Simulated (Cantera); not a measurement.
What does this Cantera script print?

```python
import numpy as np
import cantera as ct

gas = ct.Solution("gri30.yaml")
gas.TPX = 1750, 140000, {'CH4': 1, 'CO2': 3.2, 'H2': 0.063, 'N2': 0.0067}
reactor = ct.IdealGasConstPressureReactor(gas, energy="off", clone=False)
net = ct.ReactorNet([reactor])
net.rtol, net.atol = 1e-08, 1e-18
show = ['CH4', 'CO2', 'H2', 'C2H4', 'HO2', 'CO', 'C2H2']
times = np.geomspace(3e-06, 2, 12)

steps = ct.SolutionArray(gas, extra=["t"])
rows = []
print(f"{'t/s':>10s}{'T/K':>9s}{'P/Pa':>11s}" + "".join(f"{s:>11s}" for s in show))
for t in times:
    while net.time < t:
        t_next = net.step()
        steps.append(gas.state, t=t_next)
    rows.append([np.interp(t, steps.t, y) for y in (steps.T, steps.P, *steps(*show).X.T)])
    print(f"{t:10.3e}{rows[-1][0]:9.1f}{rows[-1][1]:11.4g}" + "".join(f"{x:11.3e}" for x in rows[-1][2:]))
rate = np.gradient(steps.T, steps.t)
print("integrator steps:", len(steps.t))
if steps.T.max() > steps.T[0] + 200:
    print(f"time of steepest temperature rise: {steps.t[rate.argmax()]:.4e} s")
gas.TPX = 1750, 140000, {'CH4': 1, 'CO2': 3.2, 'H2': 0.063, 'N2': 0.0067}
gas.equilibrate("TP")
print(f"equilibrium (TP): T = {gas.T:.1f} K  " + "  ".join(f"{s} {gas[s].X[0]:.3e}" for s in show))
```

Result:

```
       t/s      T/K       P/Pa        CH4        CO2         H2       C2H4        HO2         CO       C2H2
 3.000e-06   1750.0    1.4e+05  2.341e-01  7.494e-01  1.479e-02  2.359e-08  6.322e-14  2.137e-06  1.071e-11
 1.015e-05   1750.0    1.4e+05  2.339e-01  7.494e-01  1.487e-02  1.136e-06  1.549e-13  9.290e-06  2.112e-09
 3.436e-05   1750.0    1.4e+05  2.332e-01  7.491e-01  1.518e-02  3.841e-05  2.198e-13  5.523e-05  3.453e-07
 1.163e-04   1750.0    1.4e+05  2.299e-01  7.480e-01  1.711e-02  6.730e-04  2.973e-13  4.161e-04  3.430e-05
 3.935e-04   1750.0    1.4e+05  2.126e-01  7.385e-01  3.081e-02  5.444e-03  5.462e-13  3.401e-03  1.717e-03
 1.332e-03   1750.0    1.4e+05  1.639e-01  6.920e-01  7.438e-02  7.423e-03  1.272e-12  2.113e-02  1.964e-02
 4.506e-03   1750.0    1.4e+05  9.255e-02  5.747e-01  1.007e-01  2.450e-03  2.452e-12  9.266e-02  5.161e-02
 1.525e-02   1750.0    1.4e+05  2.594e-02  3.892e-01  6.597e-02  6.144e-04  3.908e-12  2.420e-01  7.173e-02
 5.160e-02   1750.0    1.4e+05  9.553e-03  2.805e-01  8.157e-02  2.417e-04  3.010e-12  3.608e-01  4.807e-02
 1.746e-01   1750.0    1.4e+05  6.093e-03  2.077e-01  1.196e-01  9.997e-05  1.317e-12  4.540e-01  1.545e-02
 5.910e-01   1750.0    1.4e+05  1.280e-03  1.730e-01  1.447e-01  5.917e-06  8.661e-13  4.967e-01  8.100e-04
 2.000e+00   1750.0    1.4e+05  4.305e-07  1.696e-01  1.478e-01  2.888e-11  8.691e-13  5.002e-01  4.202e-09
integrator steps: 1972
equilibrium (TP): T = 1750.0 K  CH4 5.749e-09  CO2 1.696e-01  H2 1.478e-01  C2H4 5.014e-15  HO2 8.696e-13  CO 5.002e-01  C2H2 7.311e-13
```

Cantera simulation using GRI-Mech 3.0 (53 species, 325 reactions); the numbers are that mechanism's predictions, not measurements.
